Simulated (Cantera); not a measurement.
## Thermodynamics of metals in furnace atmospheres, feed Cu + NH3 + CO

Charge: 1 mol Cu, 2.2 mol NH3, 77 mol CO, equilibrated at 925 K and 608 Torr.

Cantera equilibrium calculation (NASA polynomials, part measured and part estimated; ideal gas, pure solids and liquids). Candidate condensed phases: C, C6H6, C7H8, C8H18, Cu, CuO, Cu(OH)2, Cu2O, H2O; 139 gas species. Equilibrium is a limit: real reactors are often held back by kinetics, nucleation or transport.

| Property | Value |
|---|---|
| x(CO2) | 0.477 |
| x(CO) | 0.443 |
| x(H2) | 0.0392 |
| x(H2O) | 0.0209 |
| x(N2) | 0.0202 |
| x(CH4) | 0.000283 |
| n(C(graphite)) | 27.0 mol |
| n(Cu(s)) | 1.00 mol |
| gas amount | 54.34 mol |
| log10 activity of Cu(OH)2(s) (absent) | -12.05 |
